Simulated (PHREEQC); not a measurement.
Part of a PHREEQC output (ion-association model, phreeqc.dat) (species under 1e-09 mol/kgw left out):

```
Initial solution 1.

-----------------------------Solution composition------------------------------

	Elements           Molality       Moles

	F                 3.420e-01   3.420e-01
	N(-3)             1.640e-01   1.640e-01
	Si                7.000e-03   7.000e-03
	Tma               3.200e-05   3.200e-05

----------------------------Description of solution----------------------------

                                       pH  =   3.025      Charge balance
                                       pe  =   4.000
    Specific Conductance (µS/cm,  25°C)  = 14797
                        Density (g/cm³)  =   1.00134
                               Volume (L)  =   1.00845
                        Activity of water  =   0.993
                 Ionic strength (mol/kgw)  =   1.722e-01
                       Mass of water (kg)  =   1.000e+00
                 Total alkalinity (eq/kg)  =  -1.780e-01
                       Temperature (°C)  =  25.00
                  Electrical balance (eq)  =  -1.101e-15
 Percent error, 100*(Cat-|An|)/(Cat+|An|)  =  -0.00
                               Iterations  =  18
                                  Total H  = 1.118184e+02
                                  Total O  = 5.550622e+01

----------------------------Distribution of species----------------------------

                                               Log       Log       Log    mole V
   Species          Molality    Activity  Molality  Activity     Gamma  cm³/mol

   H+              1.174e-03   9.436e-04    -2.930    -3.025    -0.095      0.00
   H2O             5.551e+01   9.927e-01     1.744    -0.003     0.000     18.07
F             3.420e-01
   F-              1.078e-01   7.754e-02    -0.967    -1.110    -0.143     -0.95
   HF              1.055e-01   1.097e-01    -0.977    -0.960     0.017     12.50
   HF2-            4.336e-02   3.265e-02    -1.363    -1.486    -0.123     22.42
   SiF6-2          7.000e-03   2.196e-03    -2.155    -2.658    -0.503     44.02
N(-3)         1.640e-01
   NH4+            1.640e-01   1.140e-01    -0.785    -0.943    -0.158     18.23
   NH3             6.618e-08   6.886e-08    -7.179    -7.162     0.017     24.42
Si            7.000e-03
   SiF6-2          7.000e-03   2.196e-03    -2.155    -2.658    -0.503     44.02
Tma           3.200e-05
   Tma+            3.200e-05   2.334e-05    -4.495    -4.632    -0.137     (0)

------------------------------Saturation indices-------------------------------

  Phase               SI** log IAP   log K(298 K,   1 atm)

  Chalcedony      -10.53    -14.08   -3.55  SiO2
  H2(g)           -14.10    -17.20   -3.10  H2
  H2O(g)           -1.51     -0.00    1.50  H2O
  NH3(g)           -8.96     -7.16    1.80  NH3
  O2(g)           -55.09    -57.99   -2.89  O2
  Quartz          -10.10    -14.08   -3.98  SiO2
  SiO2(a)         -11.37    -14.08   -2.71  SiO2

**For a gas, SI = log10(fugacity). Fugacity = pressure * phi / 1 atm.
  For ideal gases, phi = 1.
```

Question: What share of the F does its main species hold, and what mean charge does dissolved F carry?

Answer: F- holds 32 % of the F; over all its species the charge per F is -0.48.

No solid was allowed to form. (CH3)4N+ isn't in the database: it is added as a free cation with an ion size of 4 Å. SiF6-2 is the database's only silicon fluoride. Rows of some solids may be left out of the saturation table. The pe isn't typed and stays at its default of 4, so the indices of metals, sulfur and redox gases mean little. The printed conductance leaves out ions that have no diffusion coefficient in the database.
